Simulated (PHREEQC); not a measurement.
PHREEQC input (ion-association model, wateq4f.dat):

```
SOLUTION 1
  temp 74
  units mol/kgw
  pH 7 charge
  S(6) 0.11
  Mn(2) 0.11
  Cl 0.00071
  Cu(2) 0.00018
  Na 0.00035
END
```

Output (species under 1e-08 mol/kgw left out):

```
Initial solution 1.

-----------------------------Solution composition------------------------------

	Elements           Molality       Moles

	Cl                7.100e-04   7.100e-04
	Cu(2)             1.800e-04   1.800e-04
	Mn(2)             1.100e-01   1.100e-01
	Na                3.500e-04   3.500e-04
	S(6)              1.100e-01   1.100e-01

----------------------------Description of solution----------------------------

                                       pH  =   5.732      Charge balance
                                       pe  =   4.000
                        Activity of water  =   0.997
                 Ionic strength (mol/kgw)  =   1.819e-01
                       Mass of water (kg)  =   1.000e+00
                 Total alkalinity (eq/kg)  =   3.867e-17
                       Temperature (°C)  =  74.00
                  Electrical balance (eq)  =  -1.912e-14
 Percent error, 100*(Cat-|An|)/(Cat+|An|)  =  -0.00
                               Iterations  =  14
                                  Total H  = 1.110125e+02
                                  Total O  = 5.594623e+01

----------------------------Distribution of species----------------------------

                                               Log       Log       Log    mole V
   Species          Molality    Activity  Molality  Activity     Gamma  cm³/mol

   H+              2.359e-06   1.854e-06    -5.627    -5.732    -0.105      0.00
   OH-             1.448e-07   1.002e-07    -6.839    -6.999    -0.160     (0)
   H2O             5.551e+01   9.973e-01     1.744    -0.001     0.000     18.47
Cl            7.100e-04
   Cl-             6.732e-04   4.689e-04    -3.172    -3.329    -0.157     (0)
   MnCl+           3.642e-05   2.640e-05    -4.439    -4.578    -0.140     (0)
   CuCl+           3.792e-07   2.669e-07    -6.421    -6.574    -0.153     (0)
Cu(2)         1.800e-04
   Cu+2            8.835e-05   2.694e-05    -4.054    -4.570    -0.516     (0)
   CuSO4           8.664e-05   9.035e-05    -4.062    -4.044     0.018     (0)
   Cu2(OH)2+2      2.131e-06   5.996e-07    -5.672    -6.222    -0.551     (0)
   CuCl+           3.792e-07   2.669e-07    -6.421    -6.574    -0.153     (0)
   CuOH+           2.059e-07   1.449e-07    -6.686    -6.839    -0.153     (0)
   Cu(OH)2         1.562e-07   1.629e-07    -6.806    -6.788     0.018     (0)
Mn(2)         1.100e-01
   MnSO4           6.462e-02   6.739e-02    -1.190    -1.171     0.018     (0)
   Mn+2            4.533e-02   1.382e-02    -1.344    -1.859    -0.516     (0)
   MnCl+           3.642e-05   2.640e-05    -4.439    -4.578    -0.140     (0)
   MnOH+           8.145e-06   5.904e-06    -5.089    -5.229    -0.140     (0)
Na            3.500e-04
   Na+             3.242e-04   2.354e-04    -3.489    -3.628    -0.139     (0)
   NaSO4-          2.584e-05   1.893e-05    -4.588    -4.723    -0.135     (0)
S(6)          1.100e-01
   MnSO4           6.462e-02   6.739e-02    -1.190    -1.171     0.018     (0)
   SO4-2           4.525e-02   1.228e-02    -1.344    -1.911    -0.566     (0)
   CuSO4           8.664e-05   9.035e-05    -4.062    -4.044     0.018     (0)
   NaSO4-          2.584e-05   1.893e-05    -4.588    -4.723    -0.135     (0)
   HSO4-           1.071e-05   7.654e-06    -4.970    -5.116    -0.146     (0)

------------------------------Saturation indices-------------------------------

  Phase               SI** log IAP   log K(347 K,   1 atm)

  Antlerite        -0.99      7.30    8.29  Cu3(OH)4SO4
  Atacamite        -0.68      4.72    5.41  Cu2(OH)3Cl
  Birnessite      -14.54     29.07   43.60  MnO2
  Brochantite      -1.14     14.20   15.34  Cu4(OH)6SO4
  Chalcanthite     -4.00     -6.49   -2.49  CuSO4:5H2O
  Cu(OH)2          -0.17      6.89    7.06  Cu(OH)2
  CuOCuSO4         -7.44      0.41    7.85  CuO:CuSO4
  CuSO4            -7.61     -6.48    1.13  CuSO4
  H2(g)           -19.46    -22.80   -3.33  H2
  H2O(g)           -0.42     -0.00    0.42  H2O
  Halite           -8.63     -6.96    1.68  NaCl
  Hausmannite      -2.35     48.27   50.62  Mn3O4
  Langite           1.50     14.19   12.69  Cu4(OH)6SO4:H2O
  Manganite        -6.01     19.33   25.34  MnOOH
  Melanothallite  -13.68    -11.23    2.46  CuCl2
  Mirabilite      -10.03     -9.18    0.85  Na2SO4:10H2O
  MnCl2:4H2O      -13.03     -8.52    4.51  MnCl2:4H2O
  MnSO4            -4.84     -3.77    1.07  MnSO4
  Nsutite         -13.50     29.07   42.56  MnO2
  O2(g)           -30.11    -33.21   -3.10  O2
  Pyrochroite      -5.60      9.60   15.20  Mn(OH)2
  Pyrolusite       -5.58     29.07   34.64  MnO2
  Tenorite          0.85      6.89    6.04  CuO
  Thenardite       -8.93     -9.17   -0.24  Na2SO4

**For a gas, SI = log10(fugacity). Fugacity = pressure * phi / 1 atm.
  For ideal gases, phi = 1.
```

This is a speciation only: nothing precipitates in the calculation. Examples of supersaturated solids here: Tenorite (slow to form). Others may be too. Complexes and solids missing from the database can't appear. At this temperature some constants are extrapolated from 25 °C, and those without enthalpy data are left unchanged. Rows of some solids may be left out of the saturation table. The pe isn't typed and stays at its default of 4, so the indices of metals, sulfur and redox gases mean little. Solids whose constants lack an enthalpy keep their 25 °C log K in the table.
